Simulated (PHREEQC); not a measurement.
PHREEQC input (ion-association model, wateq4f.dat):

```
SOLUTION 1
  temp 25
  units mol/kgw
  pH 7 charge
  N(5) 0.022
  S(6) 3e-05
  K 6e-05
  B 0.0077
END
```

Output (species under 1e-10 mol/kgw left out):

```
Initial solution 1.

-----------------------------Solution composition------------------------------

	Elements           Molality       Moles

	B                 7.700e-03   7.700e-03
	K                 6.000e-05   6.000e-05
	N(5)              2.200e-02   2.200e-02
	S(6)              3.000e-05   3.000e-05

----------------------------Description of solution----------------------------

                                       pH  =   1.711      Charge balance
                                       pe  =   4.000
                        Activity of water  =   0.999
                 Ionic strength (mol/kgw)  =   2.206e-02
                       Mass of water (kg)  =   1.000e+00
                 Total alkalinity (eq/kg)  =  -2.200e-02
                       Temperature (°C)  =  25.00
                  Electrical balance (eq)  =   3.006e-16
 Percent error, 100*(Cat-|An|)/(Cat+|An|)  =   0.00
                               Iterations  =   9
                                  Total H  = 1.110575e+02
                                  Total O  = 5.559544e+01

----------------------------Distribution of species----------------------------

                                               Log       Log       Log    mole V
   Species          Molality    Activity  Molality  Activity     Gamma  cm³/mol

   H+              2.198e-02   1.947e-02    -1.658    -1.711    -0.053      0.00
   H2O             5.551e+01   9.991e-01     1.744    -0.000     0.000     18.07
B             7.700e-03
   H3BO3           7.700e-03   7.739e-03    -2.114    -2.111     0.002     (0)
   H2BO3-          2.671e-10   2.287e-10    -9.573    -9.641    -0.068     (0)
K             6.000e-05
   K+              6.000e-05   5.173e-05    -4.222    -4.286    -0.064     (0)
   KSO4-           3.177e-09   2.767e-09    -8.498    -8.558    -0.060     (0)
N(5)          2.200e-02
   NO3-            2.200e-02   1.890e-02    -1.658    -1.724    -0.066     (0)
S(6)          3.000e-05
   HSO4-           1.663e-05   1.441e-05    -4.779    -4.841    -0.062     (0)
   SO4-2           1.337e-05   7.613e-06    -4.874    -5.118    -0.244     (0)
   KSO4-           3.177e-09   2.767e-09    -8.498    -8.558    -0.060     (0)

------------------------------Saturation indices-------------------------------

  Phase               SI** log IAP   log K(298 K,   1 atm)

  H2(g)           -11.42    -14.57   -3.15  H2
  H2O(g)           -1.51     -0.00    1.51  H2O
  O2(g)           -60.35    -63.24   -2.89  O2

**For a gas, SI = log10(fugacity). Fugacity = pressure * phi / 1 atm.
  For ideal gases, phi = 1.
```

This is a speciation only: nothing precipitates in the calculation. Rows of some solids may be left out of the saturation table. The pe isn't typed and stays at its default of 4, so the indices of metals, sulfur and redox gases mean little.
